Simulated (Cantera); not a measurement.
**Reactions in the system F-Mg-O**

Source: NASA polynomial tables (part measured, part estimated), evaluated in Cantera. Values are per mole of reaction as written; species without (g) are pure solids or liquids, kept so even where they would boil at 1 bar.

3 MgF₂ + O₃(g) = 3 MgO + 6 F(g)

```json
[
 {"T (K)": "1225", "ΔH° (kJ)": "1898.2", "ΔS° (J/K)": "621.4", "ΔG° (kJ)": "1137.0", "log10 K": "-48.48"},
 {"T (K)": "1275", "ΔH° (kJ)": "1897.2", "ΔS° (J/K)": "620.6", "ΔG° (kJ)": "1105.9", "log10 K": "-45.31"},
 {"T (K)": "1325", "ΔH° (kJ)": "1896.3", "ΔS° (J/K)": "619.9", "ΔG° (kJ)": "1074.9", "log10 K": "-42.38"},
 {"T (K)": "1375", "ΔH° (kJ)": "1895.3", "ΔS° (J/K)": "619.2", "ΔG° (kJ)": "1043.9", "log10 K": "-39.66"},
 {"T (K)": "1425", "ΔH° (kJ)": "1894.3", "ΔS° (J/K)": "618.5", "ΔG° (kJ)": "1013.0", "log10 K": "-37.13"}
]
```
